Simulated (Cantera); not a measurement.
Feed: 1 mol CHF3, 0.094 mol CH4, 0.23 mol H2, held at 1575 K and 60.0 mbar.

Equilibrium computed with Cantera from the NASA thermochemical tables; the gas is ideal and each condensed phase is pure. Candidate condensed phases: C, C6H6, C7H8, C8H18; 95 gas species. Gases not in the tables: C2F6 and larger saturated fluorocarbons. Kinetics and transport are ignored.

Base state: HF 0.863, CF4 0.137, CF2 0.000187, CF3 3.38e-5, F 3.31e-5 (mole fractions); condensed: C(graphite).

Q: What changes in the equilibrium state with this change: CH4 from 0.094 to 0.4 mol?

A: 
```csv
species,before,after
HF,0.863,0.990
H2,4.13e-8,0.00989
H,3.45e-8,1.69e-5
CF4,0.137,<1e-9
CF2,0.000187,1.03e-9
CF3,3.38e-5,<1e-9
F,3.31e-5,7.77e-8
"C(graphite), mol",0.803,1.40
```
